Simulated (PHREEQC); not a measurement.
Consider water at 10 °C with 0.0196 mol/kgw Pb(NO3)2, 0.0126 mol/kgw H3AsO4, 0.00038 mol/kgw H2SO4 and 0.0158 mol/kgw Na2SO4. Closed to the air; pH follows from the charge balance.

All values are PHREEQC results (ion-association model, wateq4f.dat), not measurements.

Task: Give the saturation index SI = log(IAP/K) of Mirabilite (Na2SO4:10H2O), Anglesite (PbSO4), Larnakite (PbO:PbSO4), before anything precipitates. Which could form?

Result: Mirabilite -3.90; Anglesite +2.96; Larnakite -2.74. Supersaturated: Anglesite. (pH 2.26.)

Constants without temperature data keep their 25 °C values here. The database has no arsenate complexes of Pb.
